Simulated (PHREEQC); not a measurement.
PHREEQC input (ion-association model, phreeqc.dat):

```
SOLUTION 1
  temp 25
  units mmol/kgw
  pH 7 charge
  Cl 22.38
  K 21
  Ba 0.42
  Mg 0.27
END
```

Output:

```
Initial solution 1.

-----------------------------Solution composition------------------------------

	Elements           Molality       Moles

	Ba                4.200e-04   4.200e-04
	Cl                2.238e-02   2.238e-02
	K                 2.100e-02   2.100e-02
	Mg                2.700e-04   2.700e-04

----------------------------Description of solution----------------------------

                                       pH  =   6.980      Charge balance
                                       pe  =   4.000
    Specific Conductance (µS/cm,  25°C)  = 3005
                        Density (g/cm³)  =   0.99813
                               Volume (L)  =   1.00355
                        Activity of water  =   0.999
                 Ionic strength (mol/kgw)  =   2.307e-02
                       Mass of water (kg)  =   1.000e+00
                 Total alkalinity (eq/kg)  =  -1.214e-18
                       Temperature (°C)  =  25.00
                  Electrical balance (eq)  =   1.396e-17
 Percent error, 100*(Cat-|An|)/(Cat+|An|)  =   0.00
                               Iterations  =   4
                                  Total H  = 1.110124e+02
                                  Total O  = 5.550622e+01

----------------------------Distribution of species----------------------------

                                               Log       Log       Log    mole V
   Species          Molality    Activity  Molality  Activity     Gamma  cm³/mol

   H+              1.186e-07   1.048e-07    -6.926    -6.980    -0.053      0.00
   OH-             1.123e-07   9.648e-08    -6.950    -7.016    -0.066     -3.97
   H2O             5.551e+01   9.993e-01     1.744    -0.000     0.000     18.07
Ba            4.200e-04
   Ba+2            4.200e-04   2.336e-04    -3.377    -3.632    -0.255    -12.38
   BaOH+           8.703e-11   7.545e-11   -10.060   -10.122    -0.062     (0)
Cl            2.238e-02
   Cl-             2.238e-02   1.926e-02    -1.650    -1.715    -0.065     18.19
H(0)          1.548e-25
   H2              7.739e-26   7.780e-26   -25.111   -25.109     0.002     28.61
K             2.100e-02
   K+              2.100e-02   1.806e-02    -1.678    -1.743    -0.066      9.11
Mg            2.700e-04
   Mg+2            2.700e-04   1.559e-04    -3.569    -3.807    -0.239    -21.48
   MgOH+           6.173e-09   5.395e-09    -8.209    -8.268    -0.058     (0)
O(0)          0.000e+00
   O2              0.000e+00   0.000e+00   -42.165   -42.163     0.002     30.40

------------------------------Saturation indices-------------------------------

  Phase               SI** log IAP   log K(298 K,   1 atm)

  H2(g)           -22.01    -25.11   -3.10  H2
  H2O(g)           -1.50     -0.00    1.50  H2O
  O2(g)           -39.27    -42.16   -2.89  O2
  Sylvite          -4.36     -3.46    0.90  KCl

**For a gas, SI = log10(fugacity). Fugacity = pressure * phi / 1 atm.
  For ideal gases, phi = 1.
```

Precipitation was switched off in this run. Rows of some solids may be left out of the saturation table. The pe isn't typed and stays at its default of 4, so the indices of metals, sulfur and redox gases mean little.
